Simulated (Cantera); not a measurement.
Input: 1 mol PbO, 0.44 mol C, 4 mol H2, at 1725 K and 1 atm.

Equilibrium computed with Cantera from the NASA thermochemical tables; the gas is ideal and each condensed phase is pure. Candidate condensed phases: C, C6H6, C7H8, C8H18, H2O, Pb, PbO, PbO2, Pb3O4; 113 gas species. The numbers say what is thermodynamically allowed, not how fast it happens.

Base state: H2 0.655, Pb 0.159, H2O 0.102, CO 0.0798, CO2 0.00355, Pb2 0.000229, H 0.000149, PbO 3.47e-5 (mole fractions); condensed: Pb(l).

Question: What changes in the equilibrium state with this change: 0.036 mol NH3 added?

Answer: 
```csv
species,before,after
H2,0.655,0.654
Pb,0.159,0.159
H2O,0.102,0.101
N2,0,0.00335
CO,0.0798,0.0785
CO2,0.00355,0.00344
PbO,3.47e-5,3.41e-5
H,0.000149,0.000149
"Pb(l), mol",0.158,0.144
```
